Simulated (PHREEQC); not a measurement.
# Brine: an equilibrium model

Make-up at 20 °C: 2.9 mol MgCl2 and 0.033 mol H3BO3 per kg of water. Closed to the air; pH follows from the charge balance.

Computed with PHREEQC (Pitzer model, pitzer.dat).

Each row changes one thing in this solution. This is a speciation only: nothing precipitates in the calculation.

| case | pH | B(OH)4- (mol/kgw) | B3O3(OH)4- (mol/kgw) | SI of Boric_acid,s (B(OH)3) |
|---|---|---|---|---|
| as made | 3.35 | 4.06e-6 | 5.69e-7 | -0.99 |
| MgCl2 from 2.9 to 3.19 mol/kgw | 3.17 | 3.63e-6 | 6.01e-7 | -0.95 |
| MgCl2 replaced by CaCl2 at the same molality | 3.45 | 3.89e-6 | 4.84e-7 | -0.99 |
| diluted 10-fold with water | 5.48 | 1.86e-6 | 1.08e-9 | -2.41 |

Species that the database lacks are ignored. In brines, pH and single-ion activities rest on the MacInnes convention.
